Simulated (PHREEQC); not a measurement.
PHREEQC input (Pitzer model, pitzer.dat):

```
SOLUTION 1
  temp 29
  units mmol/kgw
  pH 7 charge
  Cl 48.22
  K 22
  Mg 0.11
END
```

Output (species under 1e-08 mol/kgw left out):

```
Initial solution 1.

-----------------------------Solution composition------------------------------

	Elements           Molality       Moles

	Cl                4.822e-02   4.822e-02
	K                 2.200e-02   2.200e-02
	Mg                1.100e-04   1.100e-04

----------------------------Description of solution----------------------------

                                       pH  =   1.661      Charge balance
                                       pe  =   4.000
    Specific Conductance (µS/cm,  29°C)  = 13706
                        Density (g/cm³)  =   0.99745
                               Volume (L)  =   1.00516
                        Activity of water  =   0.998
                 Ionic strength (mol/kgw)  =   4.833e-02
                       Mass of water (kg)  =   1.000e+00
                 Total alkalinity (eq/kg)  =  -2.600e-02
                       Temperature (°C)  =  29.00
                  Electrical balance (eq)  =  -2.040e-16
 Percent error, 100*(Cat-|An|)/(Cat+|An|)  =  -0.00
                               Iterations  =  12
                         Gamma iterations  =   3
                      Osmotic coefficient  =   0.94518
                         Density of water  =   0.99594
                                  Total H  = 1.110384e+02
                                  Total O  = 5.550622e+01

----------------------------Distribution of species----------------------------

                                                    MacInnes  MacInnes
                                MacInnes       Log       Log       Log    mole V
   Species          Molality    Activity  Molality  Activity     Gamma  cm³/mol

   H+              2.600e-02   2.181e-02    -1.585    -1.661    -0.076      0.00
   H2O             5.551e+01   9.984e-01     1.744    -0.001     0.000     18.09
Cl            4.822e-02
   Cl-             4.822e-02   3.938e-02    -1.317    -1.405    -0.088     18.35
K             2.200e-02
   K+              2.200e-02   1.813e-02    -1.658    -1.742    -0.084      9.29
Mg            1.100e-04
   Mg+2            1.100e-04   5.088e-05    -3.959    -4.293    -0.335    -21.45

------------------------------Saturation indices-------------------------------

  Phase               SI** log IAP   log K(302 K,   1 atm)

  Bischofite      -11.65     -7.11    4.54  MgCl2:6H2O
  Brucite         -17.87    -28.70  -10.83  Mg(OH)2
  Carnallite      -14.69    -10.25    4.44  KMgCl3:6H2O
  H2O(g)           -1.40     -0.00    1.40  H2O
  MgCl2_2H2O      -21.33     -7.10   14.23  MgCl2:2H2O
  MgCl2_4H2O      -14.00     -7.11    6.90  MgCl2:4H2O
  Sylvite          -4.09     -3.15    0.94  KCl

**For a gas, SI = log10(fugacity). Fugacity = pressure * phi / 1 atm.
  For ideal gases, phi = 1.
```

Precipitation was switched off in this run. Rows of some solids may be left out of the saturation table. The pe isn't typed and stays at its default of 4, so the indices of metals, sulfur and redox gases mean little.
